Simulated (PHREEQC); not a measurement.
A solution holds 0.4 mol/kgw HCl, 0.00035 mol/kgw LiCl and 0.0012 mol/kgw MgSO4, at 20 °C. Closed to the air; pH follows from the charge balance.

The numbers come from PHREEQC with the ion-association model, wateq4f.dat.

| quantity | before | after |
|---|---|---|
| HSO4- (mol/kgw) | 0.00108 | 0.00101 |
| SO4-2 (mol/kgw) | 0.000121 | 0.000182 |
| MgSO4 (mol/kgw) | 1.86e-6 | 4.31e-6 |
| LiSO4- (mol/kgw) | 4.31e-8 | 8.34e-8 |
| SI of Epsomite (MgSO4:7H2O) | -5.87 | -5.50 |
| SI of Brucite (Mg(OH)2) | -19.61 | -18.97 |

**Question.** Name the change that produced these shifts.
A. temperature from 20 to 5 °C
B. HCl from 0.4 to 2 mol/kgw
C. HCl replaced by AlCl3 at the same molality
D. HCl from 0.4 to 0.2 mol/kgw

**Answer.** D, HCl from 0.4 to 0.2 mol/kgw

No solid was allowed to form.
